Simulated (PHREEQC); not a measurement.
Part of a PHREEQC output (ion-association model, phreeqc.dat) (species under 1e-09 mol/kgw left out):

```
Initial solution 1.

-----------------------------Solution composition------------------------------

	Elements           Molality       Moles

	Al                2.313e-03   2.313e-03
	Ca                1.644e-03   1.644e-03
	Cl                3.059e-03   3.059e-03  Charge balance
	Cu(2)             5.737e-06   5.737e-06
	K                 5.891e-03   5.891e-03
	Mg                3.065e-03   3.065e-03
	Mn(2)             2.388e-05   2.388e-05
	Na                1.093e-03   1.093e-03
	S(6)              1.084e-02   1.084e-02
	Zn                3.815e-04   3.815e-04

----------------------------Description of solution----------------------------

                                       pH  =   3.480
                                       pe  =   8.900
    Specific Conductance (µS/cm,  51°C)  = 3149
                        Density (g/cm³)  =   0.98903
                               Volume (L)  =   1.01275
                        Activity of water  =   1.000
                 Ionic strength (mol/kgw)  =   2.691e-02
                       Mass of water (kg)  =   1.000e+00
                 Total alkalinity (eq/kg)  =  -5.818e-04
                       Temperature (°C)  =  51.00
                  Electrical balance (eq)  =   5.371e-12
 Percent error, 100*(Cat-|An|)/(Cat+|An|)  =   0.00
                               Iterations  =   8
                                  Total H  = 1.110131e+02
                                  Total O  = 5.554962e+01

----------------------------Distribution of species----------------------------

                                               Log       Log       Log    mole V
   Species          Molality    Activity  Molality  Activity     Gamma  cm³/mol

   H+              3.792e-04   3.311e-04    -3.421    -3.480    -0.059      0.00
   H2O             5.551e+01   9.996e-01     1.744    -0.000     0.000     18.24
Al            2.313e-03
   AlSO4+          1.730e-03   1.471e-03    -2.762    -2.832    -0.071     (0)
   Al+3            3.470e-04   1.023e-04    -3.460    -3.990    -0.530    -43.33
   Al(SO4)2-       2.038e-04   1.732e-04    -3.691    -3.761    -0.071     (0)
   AlOH+2          2.853e-05   1.527e-05    -4.545    -4.816    -0.271    -28.36
   Al(OH)2+        2.956e-06   2.528e-06    -5.529    -5.597    -0.068     (0)
   AlHSO4+2        1.135e-07   5.891e-08    -6.945    -7.230    -0.285     (0)
   Al(OH)3         5.536e-09   5.570e-09    -8.257    -8.254     0.003     (0)
Ca            1.644e-03
   Ca+2            1.193e-03   6.381e-04    -2.923    -3.195    -0.272    -17.74
   CaSO4           4.497e-04   4.525e-04    -3.347    -3.344     0.003      8.21
   CaHSO4+         1.804e-06   1.531e-06    -5.744    -5.815    -0.071     (0)
Cl            3.059e-03
   Cl-             3.056e-03   2.584e-03    -2.515    -2.588    -0.073     18.38
   ZnCl+           3.115e-06   2.639e-06    -5.507    -5.579    -0.072      4.67
   MnCl+           1.059e-07   9.036e-08    -6.975    -7.044    -0.069      0.77
   CuCl+           5.702e-08   4.830e-08    -7.244    -7.316    -0.072     -4.09
   ZnCl2           7.810e-09   7.858e-09    -8.107    -8.105     0.003     65.00
Cu(2)         5.737e-06
   Cu+2            3.962e-06   2.153e-06    -5.402    -5.667    -0.265    -26.69
   CuSO4           1.718e-06   1.729e-06    -5.765    -5.762     0.003     15.45
   CuCl+           5.702e-08   4.830e-08    -7.244    -7.316    -0.072     -4.09
K             5.891e-03
   K+              5.691e-03   4.807e-03    -2.245    -2.318    -0.073      9.73
   KSO4-           1.998e-04   1.709e-04    -3.700    -3.767    -0.068     34.49
Mg            3.065e-03
   Mg+2            1.721e-03   9.350e-04    -2.764    -3.029    -0.265    -22.34
   MgSO4           1.344e-03   1.352e-03    -2.872    -2.869     0.003      6.55
Mn(2)         2.388e-05
   Mn+2            1.580e-05   8.585e-06    -4.801    -5.066    -0.265    -19.20
   MnSO4           7.980e-06   8.030e-06    -5.098    -5.095     0.003     14.17
   MnCl+           1.059e-07   9.036e-08    -6.975    -7.044    -0.069      0.77
Na            1.093e-03
   Na+             1.073e-03   9.137e-04    -2.970    -3.039    -0.070     -0.32
   NaSO4-          2.077e-05   1.776e-05    -4.683    -4.751    -0.068     13.50
S(6)          1.084e-02
   SO4-2           6.310e-03   3.333e-03    -2.200    -2.477    -0.277     16.71
   AlSO4+          1.730e-03   1.471e-03    -2.762    -2.832    -0.071     (0)
   MgSO4           1.344e-03   1.352e-03    -2.872    -2.869     0.003      6.55
   CaSO4           4.497e-04   4.525e-04    -3.347    -3.344     0.003      8.21
   HSO4-           2.351e-04   1.996e-04    -3.629    -3.700    -0.071     41.44
   Al(SO4)2-       2.038e-04   1.732e-04    -3.691    -3.761    -0.071     (0)
   KSO4-           1.998e-04   1.709e-04    -3.700    -3.767    -0.068     34.49
   ZnSO4           1.234e-04   1.241e-04    -3.909    -3.906     0.003     18.68
   NaSO4-          2.077e-05   1.776e-05    -4.683    -4.751    -0.068     13.50
   MnSO4           7.980e-06   8.030e-06    -5.098    -5.095     0.003     14.17
   Zn(SO4)2-2      5.388e-06   2.798e-06    -5.269    -5.553    -0.285      3.48
   CaHSO4+         1.804e-06   1.531e-06    -5.744    -5.815    -0.071     (0)
   CuSO4           1.718e-06   1.729e-06    -5.765    -5.762     0.003     15.45
   AlHSO4+2        1.135e-07   5.891e-08    -6.945    -7.230    -0.285     (0)
Zn            3.815e-04
   Zn+2            2.496e-04   1.322e-04    -3.603    -3.879    -0.276    -26.47
   ZnSO4           1.234e-04   1.241e-04    -3.909    -3.906     0.003     18.68
   Zn(SO4)2-2      5.388e-06   2.798e-06    -5.269    -5.553    -0.285      3.48
   ZnCl+           3.115e-06   2.639e-06    -5.507    -5.579    -0.072      4.67
   ZnCl2           7.810e-09   7.858e-09    -8.107    -8.105     0.003     65.00
   ZnOH+           3.162e-09   2.684e-09    -8.500    -8.571    -0.071     (0)

------------------------------Saturation indices-------------------------------

  Phase               SI** log IAP   log K(324 K,   1 atm)

  Al(OH)3(a)       -2.79      6.45    9.24  Al(OH)3
  Alunite           5.99      1.64   -4.35  KAl3(SO4)2(OH)6
  Gibbsite         -0.32      6.45    6.77  Al(OH)3
  Gypsum           -1.05     -5.67   -4.62  CaSO4:2H2O
  H2(g)           -24.88    -28.01   -3.14  H2
  H2O(g)           -0.89     -0.00    0.89  H2O
  Halite           -7.22     -5.63    1.59  NaCl
  Hausmannite     -24.67     30.44   55.11  Mn3O4
  Manganite       -11.07     14.27   25.34  MnOOH
  O2(g)           -25.60    -28.64   -3.03  O2
  Pyrochroite     -13.31      1.89   15.20  Mn(OH)2
  Pyrolusite      -10.90     26.65   37.55  MnO2:H2O
  Sylvite          -5.93     -4.91    1.02  KCl
  Zn(OH)2(e)       -8.42      3.08   11.50  Zn(OH)2

**For a gas, SI = log10(fugacity). Fugacity = pressure * phi / 1 atm.
  For ideal gases, phi = 1.
```

What share of the Ca does its main species hold, and what mean charge does dissolved Ca carry?

Ca+2 holds 73 % of the Ca; over all its species the charge per Ca is 1.45.

Precipitation was switched off in this run. At this temperature some constants are extrapolated from 25 °C, and those without enthalpy data are left unchanged. Rows of some solids may be left out of the saturation table. The printed conductance leaves out ions that have no diffusion coefficient in the database. Solids whose constants lack an enthalpy keep their 25 °C log K in the table.
